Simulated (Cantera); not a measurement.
Standard-state values (1 bar) from the NASA 1993 polynomials, evaluated with Cantera. Values are per mole of reaction as written; species without (g) are pure solids or liquids, kept so even where they would boil at 1 bar. VO: taken at fixed stoichiometry.

Q: Between 1900 and 2025 K, where is each reaction favourable under standard conditions?
- 2 N(g) + V2O4 ⇌ 2 VO + 2 NO(g)

A: 
- 2 N(g) + V2O4 ⇌ 2 VO + 2 NO(g): ΔG° is -293 kJ at 1900 K and -290 kJ at 2025 K; it stays negative (K > 1). ΔH° is -344 kJ and ΔS° -27 J/K at 2025 K.
